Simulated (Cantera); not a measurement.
A perfectly stirred reactor is fed with C2H6 : O2 : N2 = 1 : 3.89 : 14.6 (molar parts), equivalence ratio 0.90, at 500000 Pa; it is adiabatic with a 425 K inlet, and is followed from long to short residence time, starting on the burning branch (τ in s: 0.11, 0.047, 0.019, 0.008, 0.0033, 0.0014, 0.00056, 0.00023, 9.5e-05, 3.9e-05, 1.6e-05).

Model: GRI-Mech 3.0 (53 species, 325 reactions), integrated in Cantera.

Problem. What does this change do: pressure from 500000 Pa to 101000 Pa?

Solution. 
```csv
quantity,before,after
"blow-out, bracketed by the residence times tried","burning at 39.0 µs, out at 16.0 µs","burning at 95.0 µs, out at 39.0 µs"
x(C2H6) at τ = 0.110 s,5.89e-8,1.85e-7
x(O2) at τ = 0.110 s,0.0193,0.0213
x(H) at τ = 0.110 s,0.000115,0.000378
x(O) at τ = 0.110 s,0.000270,0.000631
x(H2O) at τ = 0.110 s,0.147,0.145
x(C2H6) at τ = 1.40 ms,3.77e-6,1.00e-5
x(O2) at τ = 1.40 ms,0.0232,0.0299
x(H) at τ = 1.40 ms,0.000508,0.00357
x(O) at τ = 1.40 ms,0.000750,0.00317
x(H2O) at τ = 1.40 ms,0.144,0.135
```
